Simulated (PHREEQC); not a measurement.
Consider water at 20 °C with 0.098 mmol/kgw Na2SiF6. Closed to the air; pH follows from the charge balance.

The numbers come from PHREEQC with the ion-association model, phreeqc.dat.

Task: Give the saturation index SI = log(IAP/K) of Quartz (SiO2), SiO2(a) (SiO2), Chalcedony (SiO2), before anything precipitates. Which could form?

Result: Quartz +0.05; SiO2(a) -1.26; Chalcedony -0.40. Supersaturated: Quartz. (pH 3.62.)

SiF6-2 is the database's only silicon fluoride.

A positive SI says that a solid can form, not how fast.
